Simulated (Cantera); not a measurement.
## Premixed flame

A freely propagating, adiabatic, planar premixed flame of 10.2 % C2H6, 18.4 % O2, 71.4 % N2, equivalence ratio 1.9, unburnt at 675 K and 230000 Pa; mixture-averaged transport, grid criteria slope 0.08 and curve 0.16, no radiation.

Detailed kinetics in Cantera: GRI-Mech 3.0 (53 species, 325 reactions). Burning velocities carry a grid error of a few per cent, more on coarse grids.

| z (mm) | T (K) | u (m/s) | x C2H6 | x O2 | x CH3 | x CH2O | x CH4 | x NO |
|---|---|---|---|---|---|---|---|---|
| -1.09 | 676 | 0.417 | 0.101 | 0.182 | <1e-8 | 5.82e-7 | 1.20e-5 | <1e-8 |
| -0.725 | 681 | 0.424 | 0.100 | 0.180 | <1e-8 | 6.50e-6 | 8.77e-5 | <1e-8 |
| -0.544 | 697 | 0.439 | 0.0987 | 0.176 | <1e-8 | 3.27e-5 | 0.000319 | <1e-8 |
| -0.362 | 773 | 0.497 | 0.0933 | 0.165 | <1e-8 | 0.000209 | 0.00136 | <1e-8 |
| -0.181 | 1068 | 0.717 | 0.0663 | 0.124 | 6.94e-6 | 0.00130 | 0.00565 | 5.31e-8 |
| -0.0906 | 1354 | 0.940 | 0.0312 | 0.0819 | 0.000458 | 0.00226 | 0.0103 | 2.07e-7 |
| 0 | 1638 | 1.17 | 0.00444 | 0.0396 | 0.00167 | 0.000932 | 0.0132 | 4.40e-7 |
| 0.0906 | 1803 | 1.31 | 0.000317 | 0.0171 | 0.00165 | 0.000191 | 0.0109 | 7.65e-7 |
| 0.181 | 1880 | 1.37 | 7.96e-5 | 0.00792 | 0.00131 | 7.20e-5 | 0.00874 | 1.04e-6 |
| 0.362 | 1934 | 1.41 | 2.25e-5 | 0.00234 | 0.000792 | 2.49e-5 | 0.00707 | 1.30e-6 |
| 0.725 | 1954 | 1.42 | 6.28e-6 | 0.000431 | 0.000413 | 9.01e-6 | 0.00609 | 1.42e-6 |
| 1.45 | 1956 | 1.43 | 2.81e-6 | 3.96e-5 | 0.000269 | 4.94e-6 | 0.00521 | 1.47e-6 |
| 2.90 | 1952 | 1.43 | 1.77e-6 | 1.61e-6 | 0.000208 | 3.60e-6 | 0.00434 | 1.59e-6 |
x: mole fraction of selected species; z is measured from the peak of heat release.

```json
{
  "laminar_burning_velocity": "41.4 cm/s",
  "thermal_thickness": "0.362 mm",
  "peak x(CH3)": "0.00176",
  "peak x(CH2O)": "0.00226",
  "peak x(CH4)": "0.0132",
  "grid_points": "133"
}
```
